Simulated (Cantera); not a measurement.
# Ignition delay

Mixture: 9.51 % C2H4, 19.0 % O2, 71.5 % N2, equivalence ratio 1.5, at 770000 Pa, adiabatic and at constant pressure. Ignition delay is the time to a rise of 400 K.

Model: GRI-Mech 3.0 (53 species, 325 reactions), integrated in Cantera. GRI-Mech 3.0 was tuned for natural gas; its chemistry of ethylene as a main component is partial and can be far from experiment.

| T0 (K) | delay (ms) |
|---|---|
| 1100 | 11.3 |
| 1175 | 1.72 |
| 1250 | 0.261 |
| 1325 | 0.0528 |
| 1400 | 0.0153 |
| 1475 | 0.00709 |
| 1550 | 0.00430 |
| 1625 | 0.00297 |
| 1700 | 0.00222 |

| Item | Value |
|---|---|
| apparent activation energy between 1550 and 1700 K | 97 kJ/mol |
